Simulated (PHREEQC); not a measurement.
Dissolve 0.24 mol/kgw Na2SO4, 0.029 mol/kgw K2SO4 and 0.092 mol/kgw LiCl at 25 °C. Closed to the air; pH follows from the charge balance.

All values are PHREEQC results (Pitzer model, pitzer.dat), not measurements.

Give the saturation index SI = log(IAP/K) of Mirabilite (Na2SO4:10H2O), Thenardite (Na2SO4), Halite (NaCl), Glaserite (NaK3(SO4)2), Arcanite (K2SO4), Sylvite (KCl), before anything precipitates. Which could form?

Mirabilite -1.49; Thenardite -2.37; Halite -3.39; Glaserite -4.36; Arcanite -2.67; Sylvite -3.65. All of them are undersaturated.
